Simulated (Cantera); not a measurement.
Source: NASA polynomial tables (part measured, part estimated), evaluated in Cantera. Values are per mole of reaction as written; species without (g) are pure solids or liquids, kept so even where they would boil at 1 bar.

### Question
Between 1798 and 2173 K, where is each reaction favourable under standard conditions?
- Ni + 2 NiS = Ni₃S₂

### Answer
- Ni + 2 NiS = Ni₃S₂: ΔG° is -75 kJ at 1798 K and -81 kJ at 2173 K; it stays negative (K > 1). ΔH° is -42 kJ and ΔS° 18 J/K at 2173 K.
